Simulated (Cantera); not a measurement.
**Reactions in the system Cs-H-O**

Standard-state values (1 bar) from the NASA 1993 polynomials, evaluated with Cantera. Values are per mole of reaction as written; species without (g) are pure solids or liquids, kept so even where they would boil at 1 bar.

2 CsOH = O2(g) + H2(g) + 2 Cs

```tsv
T (K)	ΔH° (kJ)	ΔS° (J/K)	ΔG° (kJ)	log10 K	condensed phases
300	833.4	308.7	740.8	-128.98	CsOH(s), Cs(s)
425	832.4	309.3	701.0	-86.15	CsOH(s), Cs(l)
625	802.9	253.3	644.6	-53.87	CsOH(l), Cs(l)
825	794.5	241.6	595.1	-37.68	CsOH(l), Cs(l)
1025	786.6	233.0	547.7	-27.91	CsOH(l), Cs(l)
1225	779.7	226.9	501.8	-21.39	CsOH(l), Cs(l)
```
